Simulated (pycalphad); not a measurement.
CALPHAD calculation (pycalphad, COST 507 light-alloy database (1999)), 1 atm. The database dates from 1999; later assessments differ in places, in temperatures and in the compounds included. Phase fractions are per mole of atoms.

Problem. Give the equilibrium state of Al-59.85Si (at.%) at 775 K.

Solution. 
```
T = 775.00 K, P = 101325 Pa, N = 1 mol of atoms
G = -23825 J/mol, H = 12059 J/mol, S = 46.30 J/(mol K)  (SER reference)
chemical potentials (J/mol): Al -28861, Si -20446
phase             fraction      x(Al)      x(Si)
DIAMOND_A4          0.5954   1.91e-07     1.0000
FCC_A1              0.4046     0.9922     0.0078
```

Problem. Give the equilibrium state of Al-59.85Si (at.%) at 1150 K.

Solution. 
```
T = 1150.00 K, P = 101325 Pa, N = 1 mol of atoms
G = -46505 J/mol, H = 35514 J/mol, S = 71.32 J/(mol K)  (SER reference)
chemical potentials (J/mol): Al -59532, Si -37765
phase             fraction      x(Al)      x(Si)
LIQUID              0.6047     0.6640     0.3360
DIAMOND_A4          0.3953   2.59e-05     1.0000
```

FCC_A1 is fcc; DIAMOND_A4 is diamond (Si).
